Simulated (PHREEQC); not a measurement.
Sulfide liquor

Make-up at 25 °C: 0.027 mol/kgw Na2S, 0.0008 mol/kgw NaHCO3, 0.00023 mol/kgw NaAsO2 and 0.022 mol/kgw CO2. Closed to the air; pH follows from the charge balance.

All values are PHREEQC results (ion-association model, wateq4f.dat), not measurements.

No solid was allowed to form.

**Question.** Estimate the pH, ionic strength.

**Answer.** pH 9.42; ionic strength 0.0568 mol/kgw.

**Question.** In which forms is S present?

**Answer.** HS- 98 %, AsS(OH)(HS)- 1.7 % of the S.

The polysulfide entries of wateq4f.dat were taken out for this run.
